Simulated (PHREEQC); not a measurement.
# Brackish or sea water (model solution)

A made-up water analysis in mg/kgw, 20 °C, pH 7.01:

| constituent | mg/kgw |
|---|---|
| Na | 13200 |
| K | 53 |
| Ca | 374 |
| Mg | 550 |
| Cl | 17400 |
| S(6) as SO4 | 8580 |
| Alkalinity as HCO3 | 0.058 |
| Li | 5.16 |
| Ba | 2.75 |

Valence states are taken as typed.

The numbers come from PHREEQC with the Pitzer model, pitzer.dat.

Precipitation was switched off in this run.

Problem. What activity of water does the model give?

Solution. activity of water 0.981.

Problem. In which forms is C present?

Solution. HCO3- 88 %, CO2 11 % of the C.

Examples of supersaturated solids here: Barite. Others may be too. Complexes and solids missing from the database can't appear.
